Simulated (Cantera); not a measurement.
An isothermal, constant-pressure homogeneous reactor starts with CH3OH : O2 : N2 = 0.0083 : 0.02 : 2.2 (molar parts), equivalence ratio 0.62, at 1350 K and 12.8 atm.

Model: GRI-Mech 3.0 (53 species, 325 reactions), integrated in Cantera. GRI-Mech 3.0 was tuned for natural gas; its chemistry of methanol as a main component is partial and can be far from experiment. The pressure lies above the range GRI-Mech 3.0 was tuned for (to about 10 atm).

x: mole fraction; the columns are a selection and need not sum to one.

```csv
t (s),x CH3OH,x O2,x H2O,x H2O2,x CH2O,x HCO
8.00e-6,0.00372,0.00897,3.77e-7,1.62e-10,7.51e-7,1.62e-12
5.04e-5,0.00372,0.00897,2.90e-6,1.97e-8,7.03e-6,2.88e-11
0.000318,(withheld),0.00879,(withheld),(withheld),(withheld),(withheld)
0.00201,<1e-12,0.00407,0.00740,5.09e-8,4.02e-12,7.49e-11
0.0126,<1e-12,0.00342,0.00743,(withheld),<1e-12,<1e-12
0.0798,<1e-12,0.00338,0.00744,3.10e-10,<1e-12,<1e-12
0.503,<1e-12,0.00338,0.00744,1.24e-10,<1e-12,<1e-12
3.17,<1e-12,0.00338,0.00744,1.24e-10,<1e-12,<1e-12
20.0,<1e-12,0.00338,0.00744,1.24e-10,<1e-12,<1e-12
```

Question: Fill in the missing entries.

Answer: 
- 0.000318, x CH3OH: 0.00322
- 0.000318, x H2O: 0.000254
- 0.000318, x H2O2: 5.76e-6
- 0.000318, x CH2O: 0.000425
- 0.000318, x HCO: 4.60e-8
- 0.0126, x H2O2: 4.34e-9
